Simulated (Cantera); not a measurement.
A Cantera script and what it prints.

```python
import numpy as np
import cantera as ct

gas_names = """
    C CF CF2 CF3 CF4 CH CHF3 CH2 CH2F2 CH3 CH3F CH4 C2 C2F2 C2F4 C2H C2HF C2H2,acetylene C2H2,vinylidene
    C2H3,vinyl C2H4 C2H5 C2H6 C3 C3H3,propargyl C3H4,allene C3H4,propyne C3H4,cyclo- C3H5,allyl
    C3H6,propylene C3H6,cyclo- C3H7,n-propyl C3H7,i-propyl C3H8 C4 C4H2 C4H4,1,3-cyclo- C4H6,butadiene
    C4H6,2-butyne C4H6,cyclo- C4H8,1-butene C4H8,cis2-buten C4H8,tr2-butene C4H8,isobutene C4H8,cyclo-
    C4H9,n-butyl C4H9,i-butyl C4H9,s-butyl C4H9,t-butyl C4H10,isobutane C4H10,n-butane C5 C5H6,1,3cyclo-
    C5H8,cyclo- C5H10,1-pentene C5H10,cyclo- C5H11,pentyl C5H11,t-pentyl C5H12,n-pentane C5H12,i-pentane
    CH3C(CH3)2CH3 C6H2 C6H5,phenyl C6H6 C6H10,cyclo- C6H12,1-hexene C6H12,cyclo- C6H13,n-hexyl
    C7H7,benzyl C7H8 C7H14,1-heptene C7H15,n-heptyl C7H16,n-heptane C8H8,styrene C8H10,ethylbenz
    C8H16,1-octene C8H17,n-octyl C8H18,isooctane C8H18,n-octane C9H19,n-nonyl C10H8,naphthale
    C10H21,n-decyl C12H9,o-bipheny C12H10,bipheny F F2 H HF H2 H2F2 H3F3 H4F4 H5F5 H6F6 H7F7 Si SiC SiC2
    SiC4H12 SiF SiF2 SiF3 SiF4 SiH SiHF3 SiH2 SiH2F2 SiH3 SiH3F SiH4 Si2 Si2C Si3
""".split()
cond_names = """
    C(gr) C6H6(L) C7H8(L) C8H18(L),n-octa Si(cr) Si(L) SiC(b)
""".split()


def load(file, names, dense=False):
    # The tables refer to 1 bar. Condensed volumes are neglected.
    table = {s.name: s for s in ct.Species.list_from_file(file)}
    out = []
    for n in names:
        d = dict(table[n].input_data)
        d["thermo"] = dict(d["thermo"], **{"reference-pressure": 1e5})
        if dense:
            d["equation-of-state"] = {"model": "constant-volume", "density": "1e6 g/cm^3"}
        out.append(ct.Species.from_dict(d))
    return out


gas = ct.Solution(thermo="ideal-gas", species=load("nasa_gas.yaml", gas_names))
cond = {s.name: ct.Solution(thermo="fixed-stoichiometry", species=[s], name=s.name)
        for s in load("nasa_condensed.yaml", cond_names, dense=True)}
atoms = {
    'CH3F': {'C': 1, 'H': 3, 'F': 1},
    'Si': {'Si': 1},
    'H2': {'H': 2},
}
top_T = {'C(gr)': 4500, 'SiC(b)': 3050}  # K; cautious upper limits of use, not melting points


def equilibrate(T, P, feed):
    n = {}
    for name, mol in feed.items():
        for a, k in atoms[name].items():
            n[a] = n.get(a, 0.0) + k * mol
    gas.TPX = T, P, n
    mass = sum(n.values()) * gas.mean_molecular_weight
    gas.equilibrate("TP")
    valid = [c for c in cond.values() if c.min_temp <= T <= top_T.get(c.name, c.max_temp)]
    mix = ct.Mixture([(gas, mass / gas.mean_molecular_weight)] + [(c, 0.0) for c in valid])
    mix.T, mix.P = T, P
    mix.equilibrate("TP", solver="vcs", rtol=1e-11, max_steps=5000)
    return mix


results = []
feed = {'CH3F': 1, 'Si': 0.64, 'H2': 0.19}  # mol
T = 3300  # K
P = 470  # Pa
mix = equilibrate(T, P, feed)
results.append((T, P, feed, dict(zip(mix.species_names, mix.species_moles))))
print(gas.report(threshold=0.001))
for i in range(1, mix.n_phases):
    print(f"{mix.phase(i).name:16s} {mix.phase_moles(i):12.5e} mol")
```

Output:

```
       temperature   3300 K
          pressure   470 Pa
           density   0.00019139 kg/m^3
  mean mol. weight   11.173 kg/kmol
   phase of matter   gas

                          1 kg             1 kmol
                     ---------------   ---------------
          enthalpy        2.6461e+07        2.9564e+08  J
   internal energy        2.4005e+07        2.6821e+08  J
           entropy             23194        2.5914e+05  J/K
    Gibbs function       -5.0078e+07       -5.5952e+08  J
 heat capacity c_p            2345.9             26210  J/K
 heat capacity c_v            1601.7             17896  J/K

                      mass frac. Y      mole frac. X     chem. pot. / RT
                     ---------------   ---------------   ---------------
                 C            0.0481          0.044743           -5.1068
                CF           0.01008         0.0036319           -33.421
                C2           0.02686          0.012493           -10.214
               C2H         0.0043405         0.0019375           -25.709
                C3           0.11611          0.036002            -15.32
                 F          0.098043          0.057658           -28.314
                 H          0.052233           0.57896           -15.495
                HF           0.20739           0.11582           -43.809
                H2         0.0021303          0.011806            -30.99
                Si           0.24078          0.095788           -15.356
              SiC2          0.061165          0.013115            -25.57
               SiF          0.078079          0.018528            -43.67
              SiF2           0.04922         0.0083219           -71.984
     [ +100 minor]         0.0054759         0.0011988

C(gr)             0.00000e+00 mol
Si(L)             0.00000e+00 mol
```

These are equilibrium values from Cantera (NASA tables, ideal gas, pure condensed phases), not measurements of a reactor. The tables' values for SiF, SiF2, SiF3 are old estimates; treat these amounts as uncertain.
